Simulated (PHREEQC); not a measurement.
PHREEQC input (ion-association model, wateq4f.dat):

```
SOLUTION 1
  temp 25
  units mol/kgw
  pH 7 charge
  N(5) 0.0036
  Cu(2) 0.0018
  S(6) 0.014
END
```

Output (species under 1e-10 mol/kgw left out):

```
Initial solution 1.

-----------------------------Solution composition------------------------------

	Elements           Molality       Moles

	Cu(2)             1.800e-03   1.800e-03
	N(5)              3.600e-03   3.600e-03
	S(6)              1.400e-02   1.400e-02

----------------------------Description of solution----------------------------

                                       pH  =   1.738      Charge balance
                                       pe  =   4.000
                        Activity of water  =   0.999
                 Ionic strength (mol/kgw)  =   3.132e-02
                       Mass of water (kg)  =   1.000e+00
                 Total alkalinity (eq/kg)  =  -2.800e-02
                       Temperature (°C)  =  25.00
                  Electrical balance (eq)  =  -4.152e-13
 Percent error, 100*(Cat-|An|)/(Cat+|An|)  =  -0.00
                               Iterations  =   9
                                  Total H  = 1.110404e+02
                                  Total O  = 5.557302e+01

----------------------------Distribution of species----------------------------

                                               Log       Log       Log    mole V
   Species          Molality    Activity  Molality  Activity     Gamma  cm³/mol

   H+              2.093e-02   1.826e-02    -1.679    -1.738    -0.059      0.00
   H2O             5.551e+01   9.993e-01     1.744    -0.000     0.000     18.07
Cu(2)         1.800e-03
   Cu+2            1.314e-03   7.096e-04    -2.881    -3.149    -0.268     (0)
   CuSO4           4.856e-04   4.891e-04    -3.314    -3.311     0.003     (0)
   CuOH+           4.596e-10   3.883e-10    -9.338    -9.411    -0.073     (0)
N(5)          3.600e-03
   NO3-            3.600e-03   3.016e-03    -2.444    -2.521    -0.077     (0)
S(6)          1.400e-02
   HSO4-           7.067e-03   5.994e-03    -2.151    -2.222    -0.072     (0)
   SO4-2           6.447e-03   3.376e-03    -2.191    -2.472    -0.281     (0)
   CuSO4           4.856e-04   4.891e-04    -3.314    -3.311     0.003     (0)

------------------------------Saturation indices-------------------------------

  Phase               SI** log IAP   log K(298 K,   1 atm)

  Antlerite       -13.26     -4.97    8.29  Cu3(OH)4SO4
  Brochantite     -19.98     -4.64   15.34  Cu4(OH)6SO4
  Chalcanthite     -2.98     -5.62   -2.64  CuSO4:5H2O
  Cu(OH)2          -8.31      0.33    8.64  Cu(OH)2
  Cu2(OH)3NO3     -12.84     -3.60    9.24  Cu2(OH)3NO3
  CuOCuSO4        -16.82     -5.29   11.53  CuO:CuSO4
  CuSO4            -8.63     -5.62    3.01  CuSO4
  H2(g)           -11.48    -14.63   -3.15  H2
  H2O(g)           -1.51     -0.00    1.51  H2O
  Langite         -21.43     -4.64   16.79  Cu4(OH)6SO4:H2O
  O2(g)           -60.23    -63.13   -2.89  O2
  Tenorite         -7.29      0.33    7.62  CuO

**For a gas, SI = log10(fugacity). Fugacity = pressure * phi / 1 atm.
  For ideal gases, phi = 1.
```

No solid was allowed to form. Rows of some solids may be left out of the saturation table. The pe isn't typed and stays at its default of 4, so the indices of metals, sulfur and redox gases mean little.
